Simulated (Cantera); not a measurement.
Cantera run:

```python
import numpy as np
import cantera as ct

gas_names = [...]  # 47 gases of nasa_gas.yaml made of Cl, H, N, O, Si
cond_names = """
    H2O(s) H2O(L) NH4CL(a) NH4CL(b) Si(cr) Si(L) SiO2(Lqz) SiO2(hqz) SiO2(L) Si2N2O(s) Si3N4(a)
""".split()


# ... load() reads the species with a 1 bar reference pressure and builds the phases ...
atoms = {
    'Si3N4': {'Si': 3, 'N': 4},
    'HCl': {'H': 1, 'CL': 1},
    'N2': {'N': 2},
    'H2O': {'H': 2, 'O': 1},
}
top_T = {'Si2N2O(s)': 2100, 'Si3N4(a)': 2400}  # K; cautious upper limits of use, not melting points


# ... equilibrate(T, P, feed) seeds the gas with the atoms and calls Mixture.equilibrate('TP', solver="vcs", rtol=1e-11, max_steps=5000) ...
results = []
P = 4300  # Pa
for T in [1123, 1198, 1273, 1348, 1423, 1498, 1573, 1648, 1723, 1798, 1873, 1948, 2023]:
    for m in [3.2, 13, 22, 31, 41, 50, 60, 69, 78]:
        feed = {'Si3N4': 1, 'HCl': 51, 'N2': m, 'H2O': 0.28}  # mol
        mix = equilibrate(T, P, feed)
        results.append((T, P, feed, dict(zip(mix.species_names, mix.species_moles))))

for T, P, feed, n in results:
    print(f"{T:7g} {feed['N2']:10.4g}  " + (" + ".join(c for c in cond_names if n.get(c, 0) > 1e-12) or "gas only"))
```

It prints:

```
   1123        3.2  Si2N2O(s)
   1123         13  Si2N2O(s)
   1123         22  Si2N2O(s)
   1123         31  Si2N2O(s)
   1123         41  Si2N2O(s)
   1123         50  Si2N2O(s)
   1123         60  Si2N2O(s)
   1123         69  Si2N2O(s)
   1123         78  Si2N2O(s)
   1198        3.2  Si2N2O(s)
   1198         13  Si2N2O(s)
   1198         22  Si2N2O(s)
   1198         31  Si2N2O(s)
   1198         41  Si2N2O(s)
   1198         50  Si2N2O(s)
   1198         60  Si2N2O(s)
   1198         69  Si2N2O(s)
   1198         78  Si2N2O(s)
   1273        3.2  Si2N2O(s)
   1273         13  Si2N2O(s)
   1273         22  Si2N2O(s)
   1273         31  Si2N2O(s)
   1273         41  Si2N2O(s)
   1273         50  Si2N2O(s)
   1273         60  Si2N2O(s)
   1273         69  Si2N2O(s)
   1273         78  Si2N2O(s)
   1348        3.2  SiO2(hqz) + Si2N2O(s)
   1348         13  Si2N2O(s)
   1348         22  Si2N2O(s)
   1348         31  Si2N2O(s)
   1348         41  Si2N2O(s)
   1348         50  Si2N2O(s)
   1348         60  Si2N2O(s)
   1348         69  Si2N2O(s)
   1348         78  Si2N2O(s)
   1423        3.2  SiO2(hqz)
   1423         13  Si2N2O(s)
   1423         22  Si2N2O(s)
   1423         31  Si2N2O(s)
   1423         41  Si2N2O(s)
   1423         50  Si2N2O(s)
   1423         60  Si2N2O(s)
   1423         69  Si2N2O(s)
   1423         78  Si2N2O(s)
   1498        3.2  SiO2(hqz)
   1498         13  SiO2(hqz) + Si2N2O(s)
   1498         22  SiO2(hqz) + Si2N2O(s)
   1498         31  Si2N2O(s)
   1498         41  Si2N2O(s)
   1498         50  Si2N2O(s)
   1498         60  Si2N2O(s)
   1498         69  Si2N2O(s)
   1498         78  Si2N2O(s)
   1573        3.2  SiO2(hqz)
   1573         13  SiO2(hqz)
   1573         22  SiO2(hqz)
   1573         31  SiO2(hqz)
   1573         41  SiO2(hqz)
   1573         50  SiO2(hqz)
   1573         60  SiO2(hqz) + Si2N2O(s)
   1573         69  SiO2(hqz) + Si2N2O(s)
   1573         78  SiO2(hqz) + Si2N2O(s)
   1648        3.2  SiO2(hqz)
   1648         13  SiO2(hqz)
   1648         22  gas only
   1648         31  gas only
   1648         41  gas only
   1648         50  gas only
   1648         60  gas only
   1648         69  gas only
   1648         78  gas only
   1723        3.2  gas only
   1723         13  gas only
   1723         22  gas only
   1723         31  gas only
   1723         41  gas only
   1723         50  gas only
   1723         60  gas only
   1723         69  gas only
   1723         78  gas only
   1798        3.2  gas only
   1798         13  gas only
   1798         22  gas only
   1798         31  gas only
   1798         41  gas only
   1798         50  gas only
   1798         60  gas only
   1798         69  gas only
   1798         78  gas only
   1873        3.2  gas only
   1873         13  gas only
   1873         22  gas only
   1873         31  gas only
   1873         41  gas only
   1873         50  gas only
   1873         60  gas only
   1873         69  gas only
   1873         78  gas only
   1948        3.2  gas only
   1948         13  gas only
   1948         22  gas only
   1948         31  gas only
   1948         41  gas only
   1948         50  gas only
   1948         60  gas only
   1948         69  gas only
   1948         78  gas only
   2023        3.2  gas only
   2023         13  gas only
   2023         22  gas only
   2023         31  gas only
   2023         41  gas only
   2023         50  gas only
   2023         60  gas only
   2023         69  gas only
   2023         78  gas only
```

Cantera equilibrium calculation (NASA polynomials, part measured and part estimated; ideal gas, pure solids and liquids). Mutual solubility and eutectic melting of coexisting phases are not modelled. The tables' values for SiCl3 are old estimates. The tables hold silica as quartz up to 1696 K and as liquid above; real silica turns to tridymite and cristobalite and melts near 1996 K.
